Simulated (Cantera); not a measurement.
A Cantera script and what it prints.

```python
import numpy as np
import cantera as ct

gas_names = """
    C CN CO CO2 C2 CCN CNC C2N2 C2O C3 C3O2 C4 C4N2 C5 N NCO NO NO2 NO3 N2 N2O O O2 O3 Ti TiO TiO2
""".split()
cond_names = """
    C(gr) Ti(a) Ti(b) Ti(L) TiC(s) TiC(L) TiN(s) TiN(L) TiO(a) TiO(b) TiO(L) TiO2(ru) TiO2(L) Ti2O3(a)
    Ti2O3(b) Ti2O3(L) Ti3O5(a) Ti3O5(b) Ti3O5(L) Ti4O7(s) Ti4O7(L)
""".split()


# ... load() reads the species with a 1 bar reference pressure and builds the phases ...
atoms = {
    'Ti': {'Ti': 1},
    'CO': {'C': 1, 'O': 1},
    'N2': {'N': 2},
}
top_T = {'C(gr)': 4500}  # K; cautious upper limits of use, not melting points


# ... equilibrate(T, P, feed) seeds the gas with the atoms and calls Mixture.equilibrate('TP', solver="vcs", rtol=1e-11, max_steps=5000) ...
results = []
feed = {'Ti': 1, 'CO': 5.7, 'N2': 210}  # mol
T = 1798  # K
P = 100000  # Pa
mix = equilibrate(T, P, feed)
results.append((T, P, feed, dict(zip(mix.species_names, mix.species_moles))))
x = sorted(zip(gas.X, gas.species_names), reverse=True)
print(f"T = {T:g} K  P = {P:g} Pa  gas = {mix.phase_moles(0):.4g} mol")
print("   x: " + "  ".join(f"{s} {v:.3e}" for v, s in x if v > 0.001))
print("   condensed (mol): " + ("  ".join(f"{mix.phase(i).name} {mix.phase_moles(i):.4g}"
      for i in range(1, mix.n_phases) if mix.phase_moles(i) > 1e-12) or "none"))
```

It prints:

```
T = 1798 K  P = 100000 Pa  gas = 215.2 mol
   x: N2 9.735e-01  CO 2.649e-02
   condensed (mol): TiN(s) 1
```

These are equilibrium values from Cantera (NASA tables, ideal gas, pure condensed phases), not measurements of a reactor. TiN: taken at fixed stoichiometry.
